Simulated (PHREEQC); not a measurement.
Part of a PHREEQC output (ion-association model, wateq4f.dat) (species under 1e-09 mol/kgw left out):

```
Initial solution 1.

-----------------------------Solution composition------------------------------

	Elements           Molality       Moles

	As(5)             7.000e-04   7.000e-04
	F                 3.148e-01   3.148e-01
	N(-3)             1.040e-01   1.040e-01
	Si                5.200e-02   5.200e-02

----------------------------Description of solution----------------------------

                                       pH  =   2.837      Charge balance
                                       pe  =   4.000
                        Activity of water  =   0.997
                 Ionic strength (mol/kgw)  =   1.575e-01
                       Mass of water (kg)  =   1.000e+00
                 Total alkalinity (eq/kg)  =  -2.115e-01
                       Temperature (°C)  =  25.00
                  Electrical balance (eq)  =   2.314e-11
 Percent error, 100*(Cat-|An|)/(Cat+|An|)  =   0.00
                               Iterations  =  11
                                  Total H  = 1.114361e+02
                                  Total O  = 5.551040e+01

----------------------------Distribution of species----------------------------

                                               Log       Log       Log    mole V
   Species          Molality    Activity  Molality  Activity     Gamma  cm³/mol

   H+              1.802e-03   1.454e-03    -2.744    -2.837    -0.093      0.00
   H2O             5.551e+01   9.972e-01     1.744    -0.001     0.000     18.07
As(5)         7.000e-04
   H2AsO4-         5.776e-04   4.373e-04    -3.238    -3.359    -0.121     (0)
   H3AsO4          1.224e-04   1.269e-04    -3.912    -3.897     0.016     (0)
   HAsO4-2         6.330e-08   2.081e-08    -7.199    -7.682    -0.483     (0)
F             3.148e-01
   SiF6-2          5.165e-02   1.671e-02    -1.287    -1.777    -0.490     (0)
   HF              2.895e-03   3.002e-03    -2.538    -2.523     0.016     (0)
   F-              1.895e-03   1.376e-03    -2.722    -2.861    -0.139     (0)
   H2F2            2.264e-05   2.348e-05    -4.645    -4.629     0.016     (0)
   HF2-            2.183e-05   1.585e-05    -4.661    -4.800    -0.139     (0)
N(-3)         1.040e-01
   NH4+            1.040e-01   7.875e-02    -0.983    -1.104    -0.121     (0)
   NH3             3.086e-08   3.086e-08    -7.511    -7.511     0.000     (0)
Si            5.200e-02
   SiF6-2          5.165e-02   1.671e-02    -1.287    -1.777    -0.490     (0)
   H4SiO4          3.465e-04   3.593e-04    -3.460    -3.445     0.016     (0)

------------------------------Saturation indices-------------------------------

  Phase               SI** log IAP   log K(298 K,   1 atm)

  As2O5(cr)       -16.02     -7.79    8.23  As2O5
  Chalcedony        0.11     -3.44   -3.55  SiO2
  Cristobalite      0.14     -3.44   -3.59  SiO2
  H2(g)           -13.67    -16.82   -3.15  H2
  H2O(g)           -1.51     -0.00    1.51  H2O
  NH3(g)           -9.28     -7.51    1.77  NH3
  O2(g)           -55.84    -58.73   -2.89  O2
  Quartz            0.54     -3.44   -3.98  SiO2
  Silicagel        -0.42     -3.44   -3.02  SiO2
  SiO2(a)          -0.73     -3.44   -2.71  SiO2

**For a gas, SI = log10(fugacity). Fugacity = pressure * phi / 1 atm.
  For ideal gases, phi = 1.
```

Question: What share of the As does its main species hold, and what mean charge does dissolved As carry?

Answer: H2AsO4- holds 83 % of the As; over all its species the charge per As is -0.83.

This is a speciation only: nothing precipitates in the calculation. Examples of supersaturated solids here: Quartz (slow to form), Chalcedony (slow to form). Others may be too. Species that the database lacks are ignored. SiF6-2 is the database's only silicon fluoride. Rows of some solids may be left out of the saturation table. The pe isn't typed and stays at its default of 4, so the indices of metals, sulfur and redox gases mean little.
